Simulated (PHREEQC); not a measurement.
## Brackish or sea water: an equilibrium model

Synthetic water in mg/kgw, 25 °C, pH 6.38, pe -1.7: Na 5540; K 81.2; Ca 152; Mg 347; Cl 6690; S(6) as SO4 4250; Alkalinity as HCO3 0.306; Ba 1.38; N(-3) as NH4 59.4; Br 274.

Cl is adjusted to close the charge balance.
Valence states are taken as typed.

Equilibrium calculation in PHREEQC: ion-association model, phreeqc.dat.

No solid was allowed to form.

Q: Estimate the ionic strength, activity of water.

A: ionic strength 0.304 mol/kgw; activity of water 0.992.

Q: In which forms is S present?

A: SO4-2 67 %, NaSO4- 20 %, MgSO4 11 %, CaSO4 2.2 %, NH4SO4- 0.6 % of the S.

The solution is supersaturated, for example in Barite, so a real one may precipitate; this is no full list.
